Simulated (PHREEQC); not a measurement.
PHREEQC input (ion-association model, wateq4f.dat):

```
SOLUTION 1
  temp 15
  units mmol/kgw
  pH 7 charge
  S(6) 7.65
  Cu(2) 6
  Na 1.68
END
```

Output (species under 1e-10 mol/kgw left out):

```
Initial solution 1.

-----------------------------Solution composition------------------------------

	Elements           Molality       Moles

	Cu(2)             6.000e-03   6.000e-03
	Na                1.680e-03   1.680e-03
	S(6)              7.650e-03   7.650e-03

----------------------------Description of solution----------------------------

                                       pH  =   2.944      Charge balance
                                       pe  =   4.000
                        Activity of water  =   1.000
                 Ionic strength (mol/kgw)  =   2.181e-02
                       Mass of water (kg)  =   1.000e+00
                 Total alkalinity (eq/kg)  =  -1.620e-03
                       Temperature (°C)  =  15.00
                  Electrical balance (eq)  =   5.441e-12
 Percent error, 100*(Cat-|An|)/(Cat+|An|)  =   0.00
                               Iterations  =   8
                                  Total H  = 1.110141e+02
                                  Total O  = 5.553682e+01

----------------------------Distribution of species----------------------------

                                               Log       Log       Log    mole V
   Species          Molality    Activity  Molality  Activity     Gamma  cm³/mol

   H+              1.282e-03   1.138e-03    -2.892    -2.944    -0.052      0.00
   H2O             5.551e+01   9.997e-01     1.744    -0.000     0.000     18.03
Cu(2)         6.000e-03
   Cu+2            4.396e-03   2.590e-03    -2.357    -2.587    -0.230     (0)
   CuSO4           1.603e-03   1.612e-03    -2.795    -2.793     0.002     (0)
   CuOH+           2.625e-08   2.275e-08    -7.581    -7.643    -0.062     (0)
   Cu2(OH)2+2      1.426e-10   8.108e-11    -9.846   -10.091    -0.245     (0)
Na            1.680e-03
   Na+             1.655e-03   1.440e-03    -2.781    -2.842    -0.060     (0)
   NaSO4-          2.532e-05   2.212e-05    -4.596    -4.655    -0.059     (0)
S(6)          7.650e-03
   SO4-2           5.683e-03   3.273e-03    -2.245    -2.485    -0.240     (0)
   CuSO4           1.603e-03   1.612e-03    -2.795    -2.793     0.002     (0)
   HSO4-           3.381e-04   2.939e-04    -3.471    -3.532    -0.061     (0)
   NaSO4-          2.532e-05   2.212e-05    -4.596    -4.655    -0.059     (0)

------------------------------Saturation indices-------------------------------

  Phase               SI** log IAP   log K(288 K,   1 atm)

  Antlerite        -6.76      1.53    8.29  Cu3(OH)4SO4
  Brochantite     -10.51      4.83   15.34  Cu4(OH)6SO4
  Chalcanthite     -2.40     -5.07   -2.68  CuSO4:5H2O
  Cu(OH)2          -5.73      3.30    9.03  Cu(OH)2
  CuOCuSO4        -14.21     -1.77   12.43  CuO:CuSO4
  CuSO4            -8.54     -5.07    3.47  CuSO4
  H2(g)           -13.89    -16.99   -3.11  H2
  H2O(g)           -1.78     -0.00    1.78  H2O
  Langite         -12.97      4.83   17.80  Cu4(OH)6SO4:H2O
  Mirabilite       -6.57     -8.17   -1.60  Na2SO4:10H2O
  O2(g)           -58.92    -61.73   -2.81  O2
  Tenorite         -4.71      3.30    8.01  CuO
  Thenardite       -8.00     -8.17   -0.16  Na2SO4

**For a gas, SI = log10(fugacity). Fugacity = pressure * phi / 1 atm.
  For ideal gases, phi = 1.
```

No solid was allowed to form. Rows of some solids may be left out of the saturation table. The pe isn't typed and stays at its default of 4, so the indices of metals, sulfur and redox gases mean little. Solids whose constants lack an enthalpy keep their 25 °C log K in the table.
